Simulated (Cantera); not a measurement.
**Formation from one mole of N₂**

Standard-state values (1 bar) from the NASA 1993 polynomials, evaluated with Cantera. Values are per mole of reaction as written; species without (g) are pure solids or liquids, kept so even where they would boil at 1 bar. VN, ZrN: taken at fixed stoichiometry.

2 Al + N₂(g) → 2 AlN

```json
[
 {"T (K)": "1650", "ΔH° (kJ)": "-657.6", "ΔS° (J/K)": "-234.3", "ΔG° (kJ)": "-270.9", "log10 K": "8.58"},
 {"T (K)": "1675", "ΔH° (kJ)": "-657.5", "ΔS° (J/K)": "-234.3", "ΔG° (kJ)": "-265.1", "log10 K": "8.27"},
 {"T (K)": "1700", "ΔH° (kJ)": "-657.4", "ΔS° (J/K)": "-234.2", "ΔG° (kJ)": "-259.2", "log10 K": "7.96"},
 {"T (K)": "1725", "ΔH° (kJ)": "-657.3", "ΔS° (J/K)": "-234.2", "ΔG° (kJ)": "-253.4", "log10 K": "7.67"},
 {"T (K)": "1750", "ΔH° (kJ)": "-657.3", "ΔS° (J/K)": "-234.1", "ΔG° (kJ)": "-247.5", "log10 K": "7.39"},
 {"T (K)": "1775", "ΔH° (kJ)": "-657.2", "ΔS° (J/K)": "-234.1", "ΔG° (kJ)": "-241.7", "log10 K": "7.11"},
 {"T (K)": "1800", "ΔH° (kJ)": "-657.1", "ΔS° (J/K)": "-234.1", "ΔG° (kJ)": "-235.8", "log10 K": "6.84"}
]
```

2 Zr + N₂(g) → 2 ZrN

| T (K) | ΔH° (kJ) | ΔS° (J/K) | ΔG° (kJ) | log10 K |
|---|---|---|---|---|
| 1650 | -720.1 | -178.3 | -425.9 | 13.48 |
| 1675 | -719.6 | -178.0 | -421.4 | 13.14 |
| 1700 | -719.2 | -177.8 | -417.0 | 12.81 |
| 1725 | -718.7 | -177.5 | -412.5 | 12.49 |
| 1750 | -718.3 | -177.2 | -408.1 | 12.18 |
| 1775 | -717.8 | -177.0 | -403.7 | 11.88 |
| 1800 | -717.4 | -176.7 | -399.3 | 11.59 |

2 V + N₂(g) → 2 VN

```csv
T (K),ΔH° (kJ),ΔS° (J/K),ΔG° (kJ),log10 K
1650,-417.9,-157.3,-158.3,5.01
1675,-417.5,-157.1,-154.3,4.81
1700,-417.2,-156.9,-150.4,4.62
1725,-416.9,-156.8,-146.5,4.44
1750,-416.6,-156.6,-142.6,4.26
1775,-416.3,-156.4,-138.7,4.08
1800,-416.0,-156.2,-134.8,3.91
```

1.5 Si + N₂(g) → 0.5 Si₃N₄

```json
[
 {"T (K)": "1650", "ΔH° (kJ)": "-366.4", "ΔS° (J/K)": "-161.5", "ΔG° (kJ)": "-99.9", "log10 K": "3.16", "condensed phases": "Si(s), Si₃N₄(s)"},
 {"T (K)": "1675", "ΔH° (kJ)": "-366.1", "ΔS° (J/K)": "-161.3", "ΔG° (kJ)": "-95.8", "log10 K": "2.99", "condensed phases": "Si(s), Si₃N₄(s)"},
 {"T (K)": "1700", "ΔH° (kJ)": "-441.1", "ΔS° (J/K)": "-205.7", "ΔG° (kJ)": "-91.4", "log10 K": "2.81", "condensed phases": "Si(l), Si₃N₄(s)"},
 {"T (K)": "1725", "ΔH° (kJ)": "-440.7", "ΔS° (J/K)": "-205.5", "ΔG° (kJ)": "-86.2", "log10 K": "2.61", "condensed phases": "Si(l), Si₃N₄(s)"},
 {"T (K)": "1750", "ΔH° (kJ)": "-440.3", "ΔS° (J/K)": "-205.3", "ΔG° (kJ)": "-81.1", "log10 K": "2.42", "condensed phases": "Si(l), Si₃N₄(s)"},
 {"T (K)": "1775", "ΔH° (kJ)": "-439.9", "ΔS° (J/K)": "-205.1", "ΔG° (kJ)": "-75.9", "log10 K": "2.23", "condensed phases": "Si(l), Si₃N₄(s)"},
 {"T (K)": "1800", "ΔH° (kJ)": "-439.6", "ΔS° (J/K)": "-204.8", "ΔG° (kJ)": "-70.8", "log10 K": "2.06", "condensed phases": "Si(l), Si₃N₄(s)"}
]
```
